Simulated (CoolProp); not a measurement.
The fluid at 291.1 K and 0.178 MPa flows at 1.7 m/s in a round tube of 100 mm bore and 15 µm roughness, fully developed (64/Re and Nu = 3.66 if laminar; Colebrook and Gnielinski if turbulent). The same conditions are run with several fluids, on thermodynamics alone (safety and materials aside).

The numbers come from the reference Helmholtz-energy equation of state of each fluid (nitrogen: Span 2000; R13: Platzer 1990; R1234yf: Lemmon 2022; C2F6 (R116): Lemmon 2006; R134a: Tillner-Roth 1994) in CoolProp. The equations of Platzer and Polt are older, rougher fits.

```csv
fluid,Reynolds number,Darcy friction factor,pressure drop (Pa/m),heat-transfer coefficient (W/(m² K)),mass flow (kg/h)
nitrogen,20000,0.0262,0.780,13.3,99.1
R13,94700,0.0189,2.14,22.3,376
R1234yf,123000,0.0181,2.29,32.6,421
C2F6 (R116),128000,0.0180,2.69,33.9,498
R134a,115000,0.0183,2.07,28.7,376
```

Transport values come from each fluid's own correlations; those of R13, R1234yf, C2F6 (R116), R134a are estimates that may be off by 10 % or more.
